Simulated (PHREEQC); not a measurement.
Dissolve 0.0011 mol/kgw HF, 8.8e-05 mol/kgw (CH3)4NF, 4.1e-06 mol/kgw H4SiO4 and 0.15 mol/kgw H3PO4 at 81 °C. Closed to the air; pH follows from the charge balance.

Model: ion-association model, wateq4f.dat, run in PHREEQC.

No solid was allowed to form.

Question: Predict the pH, ionic strength.

Answer: pH 1.65; ionic strength 0.0257 mol/kgw.

Question: In which forms is F present?

Answer: HF 99 %, F- 1.2 % of the F.

(CH3)4N+ isn't in the database: it is added as a free cation with an ion size of 4 Å. H3PO4, which wateq4f.dat lacks, is added to it with the constant of phreeqc.dat. Away from 25 °C the constants follow the database's enthalpies or fits; those with neither stay at their 25 °C values. SiF6-2 is the database's only silicon fluoride.
